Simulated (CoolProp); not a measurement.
The fluid at 298.15 K and 0.0255 MPa is compressed adiabatically to 0.16 MPa with isentropic efficiency 0.75. The same conditions are run with several fluids, on thermodynamics alone (safety and materials aside).

Computed with CoolProp (reference Helmholtz-energy equation of state of each fluid (R113: Marx 1992; isopentane: Lemmon 2006; R1336mzz(E): Akasaka 2023; sulfur hexafluoride: Guder 2009; c-C4F8 (RC318): Platzer 1990)). The equations of Platzer and Polt are older, rougher fits.

```
fluid                work (kJ/kg)  final temperature (K)  final density (kg/m³)
-------------------  ------------  ---------------------  ---------------------
R113                         33.6                  350.7                   10.8
isopentane                   87.5                  350.0                   4.14
R1336mzz(E)                  38.4                  346.0                   9.47
sulfur hexafluoride          44.6                  361.6                   7.85
c-C4F8 (RC318)               31.3                  338.1                   11.8
```
